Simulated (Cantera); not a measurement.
Feed: 1 mol C2H5OH, 0.033 mol H2O, 6.9 mol N2, held at 10.5 Torr.

Equilibrium computed with Cantera from the NASA thermochemical tables; the gas is ideal and each condensed phase is pure. Candidate condensed phases: C, C6H6, C7H8, C8H18, H2O; 136 gas species. Kinetics and transport are ignored.

**Question.** What share of the C ends up in condensed phases as a function of T (K), at 2648, 2673, 2698, 2723, 2748, 2773, 2798, 2823, 2848, 2873, 2898, 2923, 2948, 2973?

**Answer.** 
| T (K) | C condensed (%) | as |
|---|---|---|
| 2648 | 22.1 | C(graphite) |
| 2673 | 20.6 | C(graphite) |
| 2698 | 19.0 | C(graphite) |
| 2723 | 17.2 | C(graphite) |
| 2748 | 15.2 | C(graphite) |
| 2773 | 12.9 | C(graphite) |
| 2798 | 10.2 | C(graphite) |
| 2823 | 7.1 | C(graphite) |
| 2848 | 3.2 | C(graphite) |
| 2873 | 0.0 | - |
| 2898 | 0.0 | - |
| 2923 | 0.0 | - |
| 2948 | 0.0 | - |
| 2973 | 0.0 | - |
